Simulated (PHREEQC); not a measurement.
**Arsenic or selenium liquor**

Dissolve 0.0065 mol H3AsO3, 0.017 mol NH3 and 0.021 mol NaCl per kg of water at 10 °C. Closed to the air; pH follows from the charge balance.

The numbers come from PHREEQC with the ion-association model, wateq4f.dat.

Each row changes one thing in this solution. Precipitation was switched off in this run.

```json
[
 {"case": "as made", "pH": "10.11", "ionic strength (mol/kgw)": "0.0266", "NH3 (mol/kgw)": "0.0114", "NH4+ (mol/kgw)": "0.00560", "H2AsO3- (mol/kgw)": "0.00555", "H3AsO3 (mol/kgw)": "0.000948", "SI of Arsenolite (As2O3)": "-4.38"},
 {"case": "NaCl left out", "pH": "10.09", "ionic strength (mol/kgw)": "0.00549", "NH3 (mol/kgw)": "0.0115", "NH4+ (mol/kgw)": "0.00549", "H2AsO3- (mol/kgw)": "0.00545", "H3AsO3 (mol/kgw)": "0.00105", "SI of Arsenolite (As2O3)": "-4.29"},
 {"case": "NaCl from 0.021 to 0.0021 mol/kgw", "pH": "10.09", "ionic strength (mol/kgw)": "0.00760", "NH3 (mol/kgw)": "0.0115", "NH4+ (mol/kgw)": "0.00550", "H2AsO3- (mol/kgw)": "0.00546", "H3AsO3 (mol/kgw)": "0.00104", "SI of Arsenolite (As2O3)": "___"},
 {"case": "diluted 5-fold with water", "pH": "10.07", "ionic strength (mol/kgw)": "0.00532", "NH3 (mol/kgw)": "0.00228", "NH4+ (mol/kgw)": "0.00112", "H2AsO3- (mol/kgw)": "0.00108", "H3AsO3 (mol/kgw)": "0.000217", "SI of Arsenolite (As2O3)": "___"},
 {"case": "diluted 2-fold with water", "pH": "10.09", "ionic strength (mol/kgw)": "0.0133", "NH3 (mol/kgw)": "0.00571", "NH4+ (mol/kgw)": "0.00279", "H2AsO3- (mol/kgw)": "0.00275", "H3AsO3 (mol/kgw)": "0.000504", "SI of Arsenolite (As2O3)": "-4.93"}
]
```

### Question
Some entries are withheld; supply them.

### Answer

- NaCl from 0.021 to 0.0021 mol/kgw, SI of Arsenolite (As2O3): -4.31
- diluted 5-fold with water, SI of Arsenolite (As2O3): -5.67

Species that the database lacks are ignored. At this temperature some constants are extrapolated from 25 °C, and those without enthalpy data are left unchanged.
